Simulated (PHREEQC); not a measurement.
PHREEQC input (ion-association model, phreeqc.dat):

```
SOLUTION 1
  temp 8.6
  units mol/kgw
  pH 7 charge
  S(-2) 0.18
  Na 0.36
  Cl 0.00128
  Zn 0.00064
END
```

Output (species under 1e-10 mol/kgw left out):

```
Initial solution 1.

-----------------------------Solution composition------------------------------

	Elements           Molality       Moles

	Cl                1.280e-03   1.280e-03
	Na                3.600e-01   3.600e-01
	S(-2)             1.800e-01   1.800e-01
	Zn                6.400e-04   6.400e-04

----------------------------Description of solution----------------------------

                                       pH  =  13.217      Charge balance
                                       pe  =   4.000
    Specific Conductance (µS/cm,   9°C)  = 20934
                        Density (g/cm³)  =   1.01466
                               Volume (L)  =   1.00067
                        Activity of water  =   0.990
                 Ionic strength (mol/kgw)  =   4.735e-01
                       Mass of water (kg)  =   1.000e+00
                 Total alkalinity (eq/kg)  =   3.600e-01
                       Temperature (°C)  =   8.60
                  Electrical balance (eq)  =  -1.250e-14
 Percent error, 100*(Cat-|An|)/(Cat+|An|)  =  -0.00
                               Iterations  =  19
                                  Total H  = 1.111460e+02
                                  Total O  = 5.557298e+01

----------------------------Distribution of species----------------------------

                                               Log       Log       Log    mole V
   Species          Molality    Activity  Molality  Activity     Gamma  cm³/mol

   OH-             6.579e-02   4.233e-02    -1.182    -1.373    -0.192     -4.09
   H2O             5.551e+01   9.897e-01     1.744    -0.005     0.000     18.02
Cl            1.280e-03
   Cl-             1.280e-03   8.449e-04    -2.893    -3.073    -0.180     17.82
Na            3.600e-01
   Na+             3.600e-01   2.610e-01    -0.444    -0.583    -0.140     -1.65
S(-2)         1.800e-01
   S-2             1.132e-01   2.567e-02    -0.946    -1.591    -0.645     (0)
   HS-             6.579e-02   4.233e-02    -1.182    -1.373    -0.192     20.01
   Zn(HS)2         2.019e-04   2.252e-04    -3.695    -3.647     0.047     (0)
   Zn(HS)3-        1.867e-04   1.378e-04    -3.729    -3.861    -0.132     (0)
   H2S             3.572e-08   3.983e-08    -7.447    -7.400     0.047     37.08
Zn            6.400e-04
   Zn(OH)4-2       2.172e-04   6.443e-05    -3.663    -4.191    -0.528     (0)
   Zn(HS)2         2.019e-04   2.252e-04    -3.695    -3.647     0.047     (0)
   Zn(HS)3-        1.867e-04   1.378e-04    -3.729    -3.861    -0.132     (0)
   Zn(OH)3-        3.377e-05   2.492e-05    -4.471    -4.603    -0.132     (0)
   Zn(OH)2         4.333e-07   4.832e-07    -6.363    -6.316     0.047     (0)

------------------------------Saturation indices-------------------------------

  Phase               SI** log IAP   log K(281 K,   1 atm)

  H2(g)           -34.46    -37.51   -3.05  H2
  H2O(g)           -1.96     -0.00    1.95  H2O
  H2S(g)           -6.55    -14.59   -8.04  H2S
  Halite           -5.21     -3.66    1.56  NaCl
  O2(g)           -20.22    -22.97   -2.75  O2
  Sphalerite        7.97     -4.00  -11.97  ZnS
  Sulfur           21.75     27.03    5.29  S
  Zn(OH)2(e)       -0.92     10.58   11.50  Zn(OH)2

**For a gas, SI = log10(fugacity). Fugacity = pressure * phi / 1 atm.
  For ideal gases, phi = 1.
```

This is a speciation only: nothing precipitates in the calculation. Examples of supersaturated solids here: Sphalerite (slow to form). Others may be too. With this much S-2 the pH rests on the database's HS-/S-2 constant; if that pK is higher, the solution is more alkaline. Constants without temperature data keep their 25 °C values here. The database's pK near 12.9 for HS-/S-2 is now thought far too low, so its S-2 is overstated. Rows of some solids may be left out of the saturation table. The pe isn't typed and stays at its default of 4, so the indices of metals, sulfur and redox gases mean little. The printed density leaves out species that have no molar volume in the database. Solids whose constants lack an enthalpy keep their 25 °C log K in the table.
